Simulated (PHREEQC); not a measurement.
Part of a PHREEQC output (ion-association model, wateq4f.dat) (species under 1e-09 mol/kgw left out):

```
Initial solution 1.

-----------------------------Solution composition------------------------------

	Elements           Molality       Moles

	Ag                3.000e-03   3.000e-03
	Cl                5.100e-04   5.100e-04
	Cs                6.500e-02   6.500e-02
	F                 9.500e-02   9.500e-02
	N(5)              3.000e-03   3.000e-03
	Si                3.600e-05   3.600e-05

----------------------------Description of solution----------------------------

                                       pH  =   3.494      Charge balance
                                       pe  =   4.000
                        Activity of water  =   0.997
                 Ionic strength (mol/kgw)  =   6.783e-02
                       Mass of water (kg)  =   1.000e+00
                 Total alkalinity (eq/kg)  =  -3.051e-02
                       Temperature (°C)  =  25.00
                  Electrical balance (eq)  =   2.547e-17
 Percent error, 100*(Cat-|An|)/(Cat+|An|)  =   0.00
                               Iterations  =  17
                                  Total H  = 1.110428e+02
                                  Total O  = 5.551522e+01

----------------------------Distribution of species----------------------------

                                               Log       Log       Log    mole V
   Species          Molality    Activity  Molality  Activity     Gamma  cm³/mol

   H+              3.808e-04   3.204e-04    -3.419    -3.494    -0.075      0.00
   H2O             5.551e+01   9.973e-01     1.744    -0.001     0.000     18.07
Ag            3.000e-03
   Ag+             2.418e-03   1.943e-03    -2.617    -2.712    -0.095     (0)
   AgCl            3.694e-04   3.752e-04    -3.433    -3.426     0.007     (0)
   AgF             2.058e-04   2.091e-04    -3.687    -3.680     0.007     (0)
   AgCl2-          4.843e-06   3.891e-06    -5.315    -5.410    -0.095     (0)
   AgNO3           2.305e-06   2.341e-06    -5.637    -5.631     0.007     (0)
   AgCl3-2         1.014e-09   4.226e-10    -8.994    -9.374    -0.380     (0)
Cl            5.100e-04
   AgCl            3.694e-04   3.752e-04    -3.433    -3.426     0.007     (0)
   Cl-             1.309e-04   1.037e-04    -3.883    -3.984    -0.101     (0)
   AgCl2-          4.843e-06   3.891e-06    -5.315    -5.410    -0.095     (0)
   AgCl3-2         1.014e-09   4.226e-10    -8.994    -9.374    -0.380     (0)
Cs            6.500e-02
   Cs+             6.500e-02   5.223e-02    -1.187    -1.282    -0.095     (0)
F             9.500e-02
   F-              5.944e-02   4.698e-02    -1.226    -1.328    -0.102     (0)
   HF              2.222e-02   2.257e-02    -1.653    -1.646     0.007     (0)
   HF2-            5.148e-03   4.069e-03    -2.288    -2.391    -0.102     (0)
   H2F2            1.307e-03   1.328e-03    -2.884    -2.877     0.007     (0)
   AgF             2.058e-04   2.091e-04    -3.687    -3.680     0.007     (0)
   SiF6-2          3.600e-05   1.528e-05    -4.444    -4.816    -0.372     (0)
N(5)          3.000e-03
   NO3-            2.998e-03   2.350e-03    -2.523    -2.629    -0.106     (0)
   AgNO3           2.305e-06   2.341e-06    -5.637    -5.631     0.007     (0)
Si            3.600e-05
   SiF6-2          3.600e-05   1.528e-05    -4.444    -4.816    -0.372     (0)

------------------------------Saturation indices-------------------------------

  Phase               SI** log IAP   log K(298 K,   1 atm)

  Ag2O            -11.02      1.56   12.58  Ag2O
  AgF:4H2O         -4.59     -4.04    0.55  AgF:4H2O
  AgMetal           6.80     -6.71  -13.51  Ag
  Cerargyrite       3.05     -6.70   -9.75  AgCl
  Chalcedony       -9.50    -13.05   -3.55  SiO2
  Cristobalite     -9.47    -13.05   -3.59  SiO2
  H2(g)           -14.99    -18.14   -3.15  H2
  H2O(g)           -1.51     -0.00    1.51  H2O
  O2(g)           -53.21    -56.11   -2.89  O2
  Quartz           -9.07    -13.05   -3.98  SiO2
  Silicagel       -10.03    -13.05   -3.02  SiO2
  SiO2(a)         -10.34    -13.05   -2.71  SiO2

**For a gas, SI = log10(fugacity). Fugacity = pressure * phi / 1 atm.
  For ideal gases, phi = 1.
```

**Question.** What share of the Ag does its main species hold, and what mean charge does dissolved Ag carry?

**Answer.** Ag+ holds 81 % of the Ag; over all its species the charge per Ag is 0.80.

Precipitation was switched off in this run. Examples of supersaturated solids here: Cerargyrite. Others may be too. SiF6-2 is the database's only silicon fluoride. Rows of some solids may be left out of the saturation table. The pe isn't typed and stays at its default of 4, so the indices of metals, sulfur and redox gases mean little.
